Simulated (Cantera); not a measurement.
What does this Cantera script print?

```python
import numpy as np
import cantera as ct

gas_names = [...]  # 139 gases of nasa_gas.yaml made of C, H, N, O, Pb
cond_names = """
    C(gr) C6H6(L) C7H8(L) C8H18(L),n-octa H2O(s) H2O(L) Pb(cr) Pb(L) PbO(rd) PbO(yw) PbO(L) PbO2(s)
    Pb3O4(s)
""".split()


# ... load() reads the species with a 1 bar reference pressure and builds the phases ...
atoms = {
    'Pb': {'Pb': 1},
    'NH3': {'N': 1, 'H': 3},
    'CO': {'C': 1, 'O': 1},
}
top_T = {'C(gr)': 4500, 'Pb3O4(s)': 820}  # K; cautious upper limits of use, not melting points


# ... equilibrate(T, P, feed) seeds the gas with the atoms and calls Mixture.equilibrate('TP', solver="vcs", rtol=1e-11, max_steps=5000) ...
results = []
feed = {'Pb': 1, 'NH3': 0.17, 'CO': 1.5}  # mol
T = 1073.15  # K
P = 17  # Pa
mix = equilibrate(T, P, feed)
results.append((T, P, feed, dict(zip(mix.species_names, mix.species_moles))))
print(gas.report(threshold=0.0001))
for i in range(1, mix.n_phases):
    print(f"{mix.phase(i).name:16s} {mix.phase_moles(i):12.5e} mol")
```

Result:

```
       temperature   1073.2 K
          pressure   17 Pa
           density   0.00016913 kg/m^3
  mean mol. weight   88.772 kg/kmol
   phase of matter   gas

                          1 kg             1 kmol
                     ---------------   ---------------
          enthalpy        3.5531e+05        3.1541e+07  J
   internal energy        2.5479e+05        2.2619e+07  J
           entropy            3367.8        2.9897e+05  J/K
    Gibbs function       -3.2589e+06        -2.893e+08  J
 heat capacity c_p            323.64             28730  J/K
 heat capacity c_v            229.98             20416  J/K

                      mass frac. Y      mole frac. X     chem. pot. / RT
                     ---------------   ---------------   ---------------
                CO           0.16665           0.52816           -47.494
                H2         0.0020391          0.089788           -28.774
                N2         0.0094449          0.029929           -37.236
                Pb           0.82185           0.35211           -10.336
     [ +135 minor]        1.5448e-05        1.1396e-05

C(gr)             1.94221e-05 mol
Pb(L)             0.00000e+00 mol
PbO(yw)           0.00000e+00 mol
PbO2(s)           0.00000e+00 mol
```

These are equilibrium values from Cantera (NASA tables, ideal gas, pure condensed phases), not measurements of a reactor.
